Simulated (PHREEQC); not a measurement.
Brine (model solution)

Consider water at 20 °C with 2.4 mol LiBr and 0.99 mol Na2SO4 per kg of water. Closed to the air; pH follows from the charge balance.

All values are PHREEQC results (Pitzer model, pitzer.dat), not measurements.

Question: Give the saturation index SI = log(IAP/K) of Thenardite (Na2SO4), Mirabilite (Na2SO4:10H2O), before anything precipitates. Which could form?

Answer: Thenardite -0.97; Mirabilite -0.50. All of them are undersaturated.

A positive SI says that a solid can form, not how fast.
